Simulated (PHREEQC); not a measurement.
Predominance of Cd at 25 °C: total Cd 0.0007 mol/kgw, in an inert sodium salt; pH is set by adding NaOH or an inert acid, and the ionic strength runs from 0.014 to 0.44 mol/kgw over the map. No CO2 enters from the air. The second axis is log10 of total C(4) in mol/kgw; Cd is present as Cd, under 0.21 atm of O2. Solids allowed: Cd(OH)2, Otavite. Others were left out.  Each point names the form that holds most of the Cd.

All values are PHREEQC results (ion-association model, wateq4f.dat), not measurements.

```
log total C(4) | pH from 1 to 9 in steps of 0.67
    -1 | aaaaaabbbbbbb
 -1.33 | aaaaaabbbbbbb
 -1.67 | aaaaaaabbbbbb
    -2 | aaaaaaabbbbbb
 -2.33 | aaaaaaabbbbbb
 -2.67 | aaaaaaabbbbbb
    -3 | aaaaaaaabbbbb
 -3.33 | aaaaaaaabbbbb
 -3.67 | aaaaaaaaaaaac
    -4 | aaaaaaaaaaaac
 -4.33 | aaaaaaaaaaaac
 -4.67 | aaaaaaaaaaaac
    -5 | aaaaaaaaaaaac
```

Key: a = Cd+2, b = Otavite (solid), c = Cd(OH)2 (solid).

Phases and species missing from the database can't appear, and slow reactions may keep a real system off this map.
